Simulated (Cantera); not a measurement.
Input: 1 mol acetone, 1.6 mol NH₃, at 2075 °C and 6500000 Pa.

These are equilibrium values from Cantera (NASA tables, ideal gas, pure condensed phases), not measurements of a reactor. Candidate condensed phases: C, C₆H₆, C₇H₈, C₈H₁₈, H₂O; 136 gas species. The feed counts by its element totals alone. The ideal-gas law is rough above about 30 bar. Rates play no part.

Base state: H₂ 0.728, CO 0.140, N₂ 0.105, HCN 0.0130, CH₄ 0.00674, C₂H₂ (acetylene) 0.00398, H 0.00131, HNC 0.00127 (mole fractions); condensed: C(graphite).

Question: What changes in the equilibrium state with this change: temperature from 2075 °C to 2627 °C?

Answer: 
```json
[
 {"species": "H₂", "before": "0.728", "after": "0.679"},
 {"species": "CO", "before": "0.140", "after": "0.138"},
 {"species": "N₂", "before": "0.105", "after": "0.0868"},
 {"species": "HCN", "before": "0.0130", "after": "0.0406"},
 {"species": "C₂H₂ (acetylene)", "before": "0.00398", "after": "0.0313"},
 {"species": "H", "before": "0.00131", "after": "0.0117"},
 {"species": "C₆H₂", "before": "2.11e-8", "after": "1.22e-5"},
 {"species": "C₂H", "before": "3.64e-7", "after": "8.01e-5"},
 {"species": "C₄H₂", "before": "8.94e-6", "after": "0.000600"},
 {"species": "CN", "before": "1.08e-6", "after": "6.57e-5"},
 {"species": "C₂H₂ (vinylidene)", "before": "1.79e-6", "after": "7.76e-5"},
 {"species": "C(graphite), mol", "before": "1.79", "after": "1.15"}
]
```
